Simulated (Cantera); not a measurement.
What does this Cantera script print?

```python
import numpy as np
import cantera as ct

gas_names = """
    NO NF3 O2 Ca
""".split()
cond_names = """
    CaF2(a) CaF2(b) CaF2(L)
""".split()


# ... load() reads the species with a 1 bar reference pressure and builds the phases ...
species = {s.name: s for s in load("nasa_gas.yaml", gas_names) + load("nasa_condensed.yaml", cond_names)}
# Each term lists the table entries of one substance; the one whose range holds T is used.
reactions = {
    '2 NO(g) + 3 CaF2 = 2 NF3(g) + O2(g) + 3 Ca(g)':
        [(-2, ['NO']), (-3, ['CaF2(a)', 'CaF2(b)', 'CaF2(L)']), (2, ['NF3']), (1, ['O2']), (3, ['Ca'])],
}


def pick(names, T):
    return next(species[n] for n in names if species[n].thermo.min_temp <= T <= species[n].thermo.max_temp)


results = []
for label, terms in reactions.items():
    print(label)
    print("     T/K   dH/kJ  dS/(J/K)   dG/kJ   log10 K")
    for T in [1023, 1073, 1123, 1173, 1223, 1273, 1323, 1373, 1423, 1473, 1523]:
        used = [(nu, pick(names, T)) for nu, names in terms]
        dH = sum(nu * s.thermo.h(T) for nu, s in used) / 1e6
        dS = sum(nu * s.thermo.s(T) for nu, s in used) / 1e3
        dG = dH - T * dS / 1e3
        logK = -dG * 1e6 / (ct.gas_constant * T * np.log(10))
        results.append((label, T, dH, dS, dG, logK, [s.name for _, s in used]))
        print(f"{T:8g} {dH:8.1f} {dS:8.1f} {dG:8.1f} {logK:8.2f}")
```

Output:

```
2 NO(g) + 3 CaF2 = 2 NF3(g) + O2(g) + 3 Ca(g)
     T/K   dH/kJ  dS/(J/K)   dG/kJ   log10 K
    1023   3717.3    483.9   3222.3  -164.53
    1073   3713.1    479.9   3198.2  -155.69
    1123   3708.6    475.8   3174.3  -147.64
    1173   3704.0    471.7   3150.6  -140.30
    1223   3699.1    467.7   3127.1  -133.56
    1273   3694.0    463.6   3103.8  -127.36
    1323   3688.6    459.4   3080.8  -121.63
    1373   3683.0    455.3   3057.9  -116.33
    1423   3677.2    451.1   3035.2  -111.41
    1473   3654.2    435.1   3013.3  -106.85
    1523   3645.4    429.2   2991.7  -102.61
```

Cantera with NASA thermochemical tables; ideal gases at 1 bar, condensed phases pure. Condensed species are held in their standard states even where they would react or evaporate.
